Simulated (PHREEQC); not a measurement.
Part of a PHREEQC output (ion-association model, wateq4f.dat) (species under 1e-09 mol/kgw left out):

```
Initial solution 1.

-----------------------------Solution composition------------------------------

	Elements           Molality       Moles

	F                 3.810e-02   3.810e-02
	P                 1.600e-03   1.600e-03
	Si                9.100e-07   9.100e-07
	Tma               8.100e-03   8.100e-03

----------------------------Description of solution----------------------------

                                       pH  =   2.660      Charge balance
                                       pe  =   4.000
                        Activity of water  =   0.999
                 Ionic strength (mol/kgw)  =   1.050e-02
                       Mass of water (kg)  =   1.000e+00
                 Total alkalinity (eq/kg)  =  -3.160e-02
                       Temperature (°C)  =  25.00
                  Electrical balance (eq)  =  -1.023e-16
 Percent error, 100*(Cat-|An|)/(Cat+|An|)  =  -0.00
                               Iterations  =  10
                                  Total H  = 1.110472e+02
                                  Total O  = 5.551262e+01

----------------------------Distribution of species----------------------------

                                               Log       Log       Log    mole V
   Species          Molality    Activity  Molality  Activity     Gamma  cm³/mol

   H+              2.398e-03   2.186e-03    -2.620    -2.660    -0.040      0.00
   H2O             5.551e+01   9.992e-01     1.744    -0.000     0.000     18.07
F             3.810e-02
   HF              2.482e-02   2.488e-02    -1.605    -1.604     0.001     (0)
   F-              8.449e-03   7.587e-03    -2.073    -2.120    -0.047     (0)
   H2F2            1.609e-03   1.613e-03    -2.794    -2.792     0.001     (0)
   HF2-            8.064e-04   7.241e-04    -3.093    -3.140    -0.047     (0)
   SiF6-2          9.100e-07   6.027e-07    -6.041    -6.220    -0.179     (0)
P             1.600e-03
   H2PO4-          1.240e-03   1.120e-03    -2.906    -2.951    -0.044     (0)
   H3PO4           3.597e-04   3.606e-04    -3.444    -3.443     0.001     (0)
   HPO4-2          4.803e-08   3.181e-08    -7.318    -7.497    -0.179     (0)
Si            9.100e-07
   SiF6-2          9.100e-07   6.027e-07    -6.041    -6.220    -0.179     (0)
Tma           8.100e-03
   Tma+            8.100e-03   7.285e-03    -2.092    -2.138    -0.046     (0)

------------------------------Saturation indices-------------------------------

  Phase               SI** log IAP   log K(298 K,   1 atm)

  Chalcedony       -9.49    -13.04   -3.55  SiO2
  Cristobalite     -9.45    -13.04   -3.59  SiO2
  H2(g)           -13.32    -16.47   -3.15  H2
  H2O(g)           -1.51     -0.00    1.51  H2O
  O2(g)           -56.55    -59.44   -2.89  O2
  Quartz           -9.06    -13.04   -3.98  SiO2
  Silicagel       -10.02    -13.04   -3.02  SiO2
  SiO2(a)         -10.33    -13.04   -2.71  SiO2

**For a gas, SI = log10(fugacity). Fugacity = pressure * phi / 1 atm.
  For ideal gases, phi = 1.
```

### Question
What share of the F does its main species hold, and what mean charge does dissolved F carry?

### Answer
HF holds 65 % of the F; over all its species the charge per F is -0.24.

This is a speciation only: nothing precipitates in the calculation. (CH3)4N+ isn't in the database: it is added as a free cation with an ion size of 4 Å. wateq4f.dat counts part of the HF as a dimer, H2F2, which phreeqc.dat doesn't know; its constant is uncertain. H3PO4, which wateq4f.dat lacks, is added to it with the constant of phreeqc.dat. SiF6-2 is the database's only silicon fluoride. Rows of some solids may be left out of the saturation table. The pe isn't typed and stays at its default of 4, so the indices of metals, sulfur and redox gases mean little.
